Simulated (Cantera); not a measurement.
## Reactions in the system N-Nb-O

Standard-state values (1 bar) from the NASA 1993 polynomials, evaluated with Cantera. Values are per mole of reaction as written; species without (g) are pure solids or liquids, kept so even where they would boil at 1 bar. NbO: taken at fixed stoichiometry.

2 NbO2 + N2O(g) ⇌ Nb2O5 + 2 N(g)

```tsv
T (K)	ΔH° (kJ)	ΔS° (J/K)	ΔG° (kJ)	log10 K
300	554.2	115.1	519.6	-90.47
1348	547.4	116.0	391.0	-15.15
1373	547.3	116.0	388.1	-14.77
1398	547.3	115.9	385.2	-14.39
1423	547.2	115.9	382.3	-14.03
1448	547.2	115.9	379.4	-13.69
1473	547.2	115.8	376.5	-13.35
1498	547.1	115.8	373.6	-13.03
```

NbO2(g) + NO(g) ⇌ NbO + NO2(g)

```json
[
 {"T (K)": "300", "ΔH° (kJ)": "-276.7", "ΔS° (J/K)": "-197.4", "ΔG° (kJ)": "-217.5", "log10 K": "37.87"},
 {"T (K)": "1348", "ΔH° (kJ)": "-263.7", "ΔS° (J/K)": "-181.1", "ΔG° (kJ)": "-19.5", "log10 K": "0.76"},
 {"T (K)": "1373", "ΔH° (kJ)": "-263.2", "ΔS° (J/K)": "-180.8", "ΔG° (kJ)": "-15.0", "log10 K": "0.57"},
 {"T (K)": "1398", "ΔH° (kJ)": "-262.8", "ΔS° (J/K)": "-180.4", "ΔG° (kJ)": "-10.5", "log10 K": "0.39"},
 {"T (K)": "1423", "ΔH° (kJ)": "-262.3", "ΔS° (J/K)": "-180.1", "ΔG° (kJ)": "-6.0", "log10 K": "0.22"},
 {"T (K)": "1448", "ΔH° (kJ)": "-261.8", "ΔS° (J/K)": "-179.8", "ΔG° (kJ)": "-1.5", "log10 K": "0.05"},
 {"T (K)": "1473", "ΔH° (kJ)": "-261.3", "ΔS° (J/K)": "-179.5", "ΔG° (kJ)": "3.0", "log10 K": "-0.11"},
 {"T (K)": "1498", "ΔH° (kJ)": "-260.8", "ΔS° (J/K)": "-179.1", "ΔG° (kJ)": "7.5", "log10 K": "-0.26"}
]
```

NbO2 + 4 N(g) ⇌ 2 N2O(g) + Nb

```json
[
 {"T (K)": "300", "ΔH° (kJ)": "-932.6", "ΔS° (J/K)": "-191.5", "ΔG° (kJ)": "-875.2", "log10 K": "152.38"},
 {"T (K)": "1348", "ΔH° (kJ)": "-969.0", "ΔS° (J/K)": "-243.7", "ΔG° (kJ)": "-640.5", "log10 K": "24.82"},
 {"T (K)": "1373", "ΔH° (kJ)": "-969.5", "ΔS° (J/K)": "-244.0", "ΔG° (kJ)": "-634.4", "log10 K": "24.14"},
 {"T (K)": "1398", "ΔH° (kJ)": "-970.0", "ΔS° (J/K)": "-244.4", "ΔG° (kJ)": "-628.3", "log10 K": "23.48"},
 {"T (K)": "1423", "ΔH° (kJ)": "-970.5", "ΔS° (J/K)": "-244.8", "ΔG° (kJ)": "-622.2", "log10 K": "22.84"},
 {"T (K)": "1448", "ΔH° (kJ)": "-971.0", "ΔS° (J/K)": "-245.1", "ΔG° (kJ)": "-616.1", "log10 K": "22.22"},
 {"T (K)": "1473", "ΔH° (kJ)": "-971.4", "ΔS° (J/K)": "-245.4", "ΔG° (kJ)": "-609.9", "log10 K": "21.63"},
 {"T (K)": "1498", "ΔH° (kJ)": "-971.9", "ΔS° (J/K)": "-245.7", "ΔG° (kJ)": "-603.8", "log10 K": "21.05"}
]
```
